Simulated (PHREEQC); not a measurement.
# Reverse-osmosis reject: an equilibrium model

A made-up water analysis in mg/kgw, 25 °C, pH 6.96, pe 0.3:

```tsv
constituent	mg/kgw
Na	592
K	10.5
Ca	15.4
Mg	86.5
Cl	123
S(6) as SO4	1140
Alkalinity as HCO3	456
Ba	2.75
```

Valence states are taken as typed.

Equilibrium calculation in PHREEQC: ion-association model, wateq4f.dat.

- ionic strength = 0.0432 mol/kgw
- charge-balance error = -1.2 %

| species | molality | activity | log γ |
|---|---|---|---|
| Na+ | 0.0251 | 0.0209 | -0.080 |
| SO4-2 | 0.00990 | 0.00476 | -0.318 |
| HCO3- | 0.00728 | 0.00609 | -0.077 |
| Cl- | 0.00347 | 0.00285 | -0.085 |
| Mg+2 | 0.00222 | 0.00112 | -0.300 |
| CO2 | 0.00149 | 0.00150 | 0.004 |
| MgSO4 | 0.00123 | 0.00125 | 0.004 |
| NaSO4- | 0.000595 | 0.000498 | -0.077 |
| K+ | 0.000260 | 0.000214 | -0.085 |
| Ca+2 | 0.000255 | 0.000125 | -0.309 |
| CaSO4 | 0.000118 | 0.000119 | 0.004 |

Precipitation was switched off in this run. The solution is supersaturated, for example in Barite, so a real one may precipitate; this is no full list. Complexes and solids missing from the database can't appear.
